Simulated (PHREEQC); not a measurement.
Part of a PHREEQC output (ion-association model, wateq4f.dat) (species under 1e-09 mol/kgw left out):

```
Initial solution 1.

-----------------------------Solution composition------------------------------

	Elements           Molality       Moles

	Cl                6.150e-01   6.150e-01
	K                 9.900e-02   9.900e-02
	Ni                2.200e-01   2.200e-01

----------------------------Description of solution----------------------------

                                       pH  =   1.240      Charge balance
                                       pe  =   4.000
                        Activity of water  =   0.985
                 Ionic strength (mol/kgw)  =   6.415e-01
                       Mass of water (kg)  =   1.000e+00
                 Total alkalinity (eq/kg)  =  -7.600e-02
                       Temperature (°C)  =  20.00
                  Electrical balance (eq)  =  -5.051e-09
 Percent error, 100*(Cat-|An|)/(Cat+|An|)  =  -0.00
                               Iterations  =   8
                                  Total H  = 1.110884e+02
                                  Total O  = 5.550622e+01

----------------------------Distribution of species----------------------------

                                               Log       Log       Log    mole V
   Species          Molality    Activity  Molality  Activity     Gamma  cm³/mol

   H+              7.600e-02   5.759e-02    -1.119    -1.240    -0.120      0.00
   H2O             5.551e+01   9.848e-01     1.744    -0.007     0.000     18.05
Cl            6.150e-01
   Cl-             5.013e-01   3.152e-01    -0.300    -0.501    -0.202     (0)
   NiCl+           4.598e-02   3.427e-02    -1.337    -1.465    -0.128     (0)
   NiCl2           3.384e-02   3.923e-02    -1.471    -1.406     0.064     (0)
K             9.900e-02
   K+              9.900e-02   6.225e-02    -1.004    -1.206    -0.202     (0)
Ni            2.200e-01
   Ni+2            1.402e-01   4.328e-02    -0.853    -1.364    -0.510     (0)
   NiCl+           4.598e-02   3.427e-02    -1.337    -1.465    -0.128     (0)
   NiCl2           3.384e-02   3.923e-02    -1.471    -1.406     0.064     (0)

------------------------------Saturation indices-------------------------------

  Phase               SI** log IAP   log K(293 K,   1 atm)

  Bunsenite       -11.64      1.11   12.75  NiO
  H2(g)           -10.48    -13.61   -3.13  H2
  H2O(g)           -1.65     -0.01    1.64  H2O
  Ni(OH)2          -9.32      1.10   10.42  Ni(OH)2
  O2(g)           -63.97    -66.82   -2.85  O2

**For a gas, SI = log10(fugacity). Fugacity = pressure * phi / 1 atm.
  For ideal gases, phi = 1.
```

Task: What share of the Ni does its main species hold, and what mean charge does dissolved Ni carry?

Result: Ni+2 holds 64 % of the Ni; over all its species the charge per Ni is 1.48.

Precipitation was switched off in this run. Complexes and solids missing from the database can't appear. Rows of some solids may be left out of the saturation table. The pe isn't typed and stays at its default of 4, so the indices of metals, sulfur and redox gases mean little.
